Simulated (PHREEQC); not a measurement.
PHREEQC input (ion-association model, phreeqc.dat):

```
SOLUTION 1
  temp 25
  units mol/kgw
  pH 7 charge
  F 0.008
  Na 0.1939
  S(6) 0.19079
  N(-3) 0.00158
END
```

Output (species under 1e-08 mol/kgw left out):

```
Initial solution 1.

-----------------------------Solution composition------------------------------

	Elements           Molality       Moles

	F                 8.000e-03   8.000e-03
	N(-3)             1.580e-03   1.580e-03
	Na                1.939e-01   1.939e-01
	S(6)              1.908e-01   1.908e-01

----------------------------Description of solution----------------------------

                                       pH  =   1.251      Charge balance
                                       pe  =   4.000
    Specific Conductance (µS/cm,  25°C)  = 36006
                        Density (g/cm³)  =   1.01414
                               Volume (L)  =   1.00890
                        Activity of water  =   0.992
                 Ionic strength (mol/kgw)  =   3.155e-01
                       Mass of water (kg)  =   1.000e+00
                 Total alkalinity (eq/kg)  =  -1.941e-01
                       Temperature (°C)  =  25.00
                  Electrical balance (eq)  =  -4.487e-14
 Percent error, 100*(Cat-|An|)/(Cat+|An|)  =  -0.00
                               Iterations  =   9
                                  Total H  = 1.112129e+02
                                  Total O  = 5.626938e+01

----------------------------Distribution of species----------------------------

                                               Log       Log       Log    mole V
   Species          Molality    Activity  Molality  Activity     Gamma  cm³/mol

   H+              7.197e-02   5.617e-02    -1.143    -1.251    -0.108      0.00
   H2O             5.551e+01   9.923e-01     1.744    -0.003     0.000     18.07
F             8.000e-03
   HF              7.835e-03   8.425e-03    -2.106    -2.074     0.032     12.50
   F-              1.493e-04   1.000e-04    -3.826    -4.000    -0.174     -0.82
   NaF             7.014e-06   7.542e-06    -5.154    -5.123     0.032      7.26
   HF2-            4.414e-06   3.233e-06    -5.355    -5.490    -0.135     22.56
N(-3)         1.580e-03
   NH4+            1.349e-03   8.586e-04    -2.870    -3.066    -0.196     18.31
   NH4SO4-         2.315e-04   1.696e-04    -3.635    -3.771    -0.135     38.87
Na            1.939e-01
   Na+             1.799e-01   1.310e-01    -0.745    -0.883    -0.138     -0.80
   NaSO4-          1.401e-02   1.007e-02    -1.854    -1.997    -0.143     18.66
   NaF             7.014e-06   7.542e-06    -5.154    -5.123     0.032      7.26
S(6)          1.908e-01
   HSO4-           1.143e-01   8.372e-02    -0.942    -1.077    -0.135     40.75
   SO4-2           6.226e-02   1.533e-02    -1.206    -1.814    -0.609     16.51
   NaSO4-          1.401e-02   1.007e-02    -1.854    -1.997    -0.143     18.66
   NH4SO4-         2.315e-04   1.696e-04    -3.635    -3.771    -0.135     38.87

------------------------------Saturation indices-------------------------------

  Phase               SI** log IAP   log K(298 K,   1 atm)

  H2(g)           -10.55    -13.65   -3.10  H2
  H2O(g)           -1.51     -0.00    1.50  H2O
  NH3(g)          -12.86    -11.06    1.80  NH3
  O2(g)           -62.19    -65.08   -2.89  O2

**For a gas, SI = log10(fugacity). Fugacity = pressure * phi / 1 atm.
  For ideal gases, phi = 1.
```

Precipitation was switched off in this run. Rows of some solids may be left out of the saturation table. The pe isn't typed and stays at its default of 4, so the indices of metals, sulfur and redox gases mean little.
